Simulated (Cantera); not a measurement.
Mixture: C2H4 : O2 : N2 = 1 : 6.67 : 25.1 (molar parts), at 10.0 bar, adiabatic and at constant pressure. Ignition delay is the time to a rise of 400 K.

Detailed kinetics in Cantera: GRI-Mech 3.0 (53 species, 325 reactions). GRI-Mech 3.0 was tuned for natural gas; its chemistry of ethylene as a main component is partial and can be far from experiment. Where the delays flatten at high temperature, the 400 K rule measures the pace of heat release, not the induction time.

Q: Predict: delay at 1298 K; delay at 1448 K; delay at 1598 K; delay at 1748 K; delay at 1898 K; apparent activation energy between 1748 and 1898 K.

A: 
```
Item                                                   Result
--------------------------------------------------  ---------
delay at 1298 K                                      0.112 ms
delay at 1448 K                                       11.5 µs
delay at 1598 K                                       4.39 µs
delay at 1748 K                                       2.42 µs
delay at 1898 K                                       1.56 µs
apparent activation energy between 1748 and 1898 K  81 kJ/mol
```
